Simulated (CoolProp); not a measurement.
The fluid at 293.15 K and 0.606 MPa (gas) is heated at constant pressure to 392.5 K. The same conditions are run with several fluids, on thermodynamics alone (safety and materials aside).

The numbers come from the reference Helmholtz-energy equation of state of each fluid (C2F6 (R116): Lemmon 2006; CHF3 (R23): Penoncello 2003; R404A: Lemmon 2003; CH3F (R41): Lemmon 2006; R1123: Akasaka 2020) in CoolProp. Blends and air are pseudo-pure fits.

### Question
Rank C2F6 (R116), CHF3 (R23), R404A, CH3F (R41), R1123 by heat (kJ/kg), highest first.

### Answer
CH3F (R41) (124), R404A (99.2), R1123 (94.4), C2F6 (R116) (85.0), CHF3 (R23) (81.8)

```
fluid        final density (kg/m³)
-----------  ---------------------
C2F6 (R116)                   26.2
CHF3 (R23)                    13.2
R404A                         18.8
CH3F (R41)                    6.45
R1123                         15.6
```
